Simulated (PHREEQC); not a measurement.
Predominance of Mn at 25 °C: total Mn 1e-05 mol/kgw, in an inert sodium salt; pH is set by adding NaOH or an inert acid, and the ionic strength runs from 0.10 to 0.24 mol/kgw over the map. No CO2 enters from the air. The second axis is pe, inside the stability field of water, with full redox equilibrium. The run lets Pyrochroite, Pyrolusite, Manganite, Hausmannite, Bixbyite precipitate or redissolve, and no other solid.  Each point names the form that holds most of the Mn.

Equilibrium calculation in PHREEQC: ion-association model, wateq4f.dat.

Problem. At pe = 14, how does the predominant form change with pH (grid from 1 to 6, step 1)?

Solution. Mn+2 at pH 1 to 4; Pyrolusite (solid) at pH 5 to 6.

Problem. At pe = -1, how does the predominant form change with pH (grid from 2 to 13, step 1)?

Solution. Mn+2 at pH 2 to 10; Hausmannite (solid) at pH 11 to 13.

Phases and species missing from the database can't appear, and slow reactions may keep a real system off this map.
